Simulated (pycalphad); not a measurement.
Freezing of Mg-Si alloys with rising Si

Source of the numbers: pycalphad with the COST 507 light-alloy database (1999); pressure 1 atm. The database dates from 1999; later assessments differ in places, in temperatures and in the compounds included. Amounts are mole fractions of atoms.

Scheil-Gulliver runs (no diffusion in the solid, steps of 4 K) beside full equilibrium.

```csv
alloy,liquidus (K),"Scheil, half solid (K)","Scheil, 80 % solid (K)","Scheil, invariant end (K)",liquid left at that end,equilibrium solidus (K)
Mg-4.708Si (wt.%),…,at the invariant end,at the invariant end,912,…,912
Mg-7.039Si (wt.%),1089,at the invariant end,at the invariant end,912,0.85,912
Mg-9.356Si (wt.%),1131,at the invariant end,at the invariant end,912,0.78,912
Mg-13.95Si (wt.%),1199,at the invariant end,at the invariant end,912,0.66,912
Mg-18.48Si (wt.%),1252,at the invariant end,at the invariant end,912,0.53,912
Mg-27.38Si (wt.%),1323,1245,at the invariant end,912,0.27,912
```

Question: What belongs in the gaps?

Answer: 
- Mg-4.708Si (wt.%), liquidus (K): 1035
- Mg-4.708Si (wt.%), liquid left at that end: 0.91
